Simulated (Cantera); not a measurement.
Cantera with NASA thermochemical tables; ideal gases at 1 bar, condensed phases pure. Values are per mole of reaction as written; species without (g) are pure solids or liquids, kept so even where they would boil at 1 bar.

Question: Between 300 and 773 K, where is each reaction favourable under standard conditions?
- Cs(g) + OH(g) → CsOH

Answer: 
- Cs(g) + OH(g) → CsOH: ΔG° is -454 kJ at 300 K and -344 kJ at 773 K; it stays negative (K > 1). ΔH° is -507 kJ and ΔS° -211 J/K at 773 K.
